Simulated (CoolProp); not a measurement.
A simple Rankine cycle with diethyl ether: condensing at 318.15 K, boiler at 1.09 MPa, turbine inlet 411.8 K, turbine efficiency 0.85, pump efficiency 0.7, no recuperator. Each further row changes one setting.

Computed with CoolProp (reference Helmholtz-energy equation of state, Thol 2014).

| case | thermal efficiency (%) | net work (kJ/kg) | heat in (kJ/kg) | turbine exit temperature (K) | volume ratio over the turbine |
|---|---|---|---|---|---|
| as stated | ? | 64.7 | 496 | 363.0 | 7.88 |
| turbine inlet 431.8 K | 12.9 | ? | 542 | 384.3 | 7.66 |
| condensing temperature 310.15 K | 14.3 | 73.5 | 515 | 357.6 | 10.2 |
| boiler pressure 0.763 MPa | 11.0 | 56.1 | ? | 373.9 | ? |
| turbine efficiency 0.75 | 11.5 | 56.9 | 496 | 367.2 | 7.98 |

Question: What belongs in the gaps?

Answer: 
- as stated, thermal efficiency (%): 13.0
- turbine inlet 431.8 K, net work (kJ/kg): 69.7
- boiler pressure 0.763 MPa, heat in (kJ/kg): 508
- boiler pressure 0.763 MPa, volume ratio over the turbine: 5.27
